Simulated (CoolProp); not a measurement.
A single-stage vapour-compression cycle with 1-butene: evaporating at 304.15 K (dew point), condensing at 352.15 K (bubble point), superheat 2 K, subcooling 8 K, compressor efficiency 0.6, no pressure losses. Each further row changes one setting.

Model: reference Helmholtz-energy equation of state, Lemmon 2005, in CoolProp. It is a short technical equation, of lower accuracy than the large ones.

```
case                              cooling COP  pressure ratio  discharge temperature (K)  refrigerating effect (kJ/kg)  volumetric capacity (kJ/m³)
--------------------------------  -----------  --------------  -------------------------  ----------------------------  ---------------------------
as stated                                3.15            3.29                      366.4                           258                         2230
evaporating temperature 309.15 K         3.66            2.86                      364.7                           [?]                          [?]
condensing temperature 347.15 K           [?]             [?]                      360.8                           271                         2350
subcooling 13 K                          3.31            3.29                      366.4                           271                         2350
superheat 12 K                           3.20            3.29                      376.6                           275                         2280
compressor efficiency 0.5                2.63            3.29                        [?]                           258                         2230
```

Fill in the missing entries.


- evaporating temperature 309.15 K, refrigerating effect (kJ/kg): 264
- evaporating temperature 309.15 K, volumetric capacity (kJ/m³): 2620
- condensing temperature 347.15 K, cooling COP: 3.64
- condensing temperature 347.15 K, pressure ratio: 2.96
- compressor efficiency 0.5, discharge temperature (K): 374.2
